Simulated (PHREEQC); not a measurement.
Ultrapure water in contact with air or piping (model solution)

Model water analysis in mg/L, 25 °C, pH 6.99, pe 12.6:

| constituent | mg/L |
|---|---|
| Na | 0.0803 |
| K | 0.0277 |
| Ca | 0.016 |
| Mg | 0.00971 |
| Cl | 0.0529 |
| S(6) as SO4 | 0.11 |
| Alkalinity as HCO3 | 0.108 |
| Cd | 0.000549 |
| Ba | 0.00338 |
| B | 7.46e-06 |
| Zn | 5.72e-05 |
| Si as SiO2 | 0.000951 |

Valence states are taken as typed.

Computed with PHREEQC (ion-association model, phreeqc.dat).

Question: Give the saturation index SI = log(IAP/K) of Quartz (SiO2), SiO2(a) (SiO2), Chalcedony (SiO2), before anything precipitates. Which could form?

Answer: Quartz -3.82; SiO2(a) -5.09; Chalcedony -4.25. All of them are undersaturated. (pH 6.99.)

A positive SI says that a solid can form, not how fast.
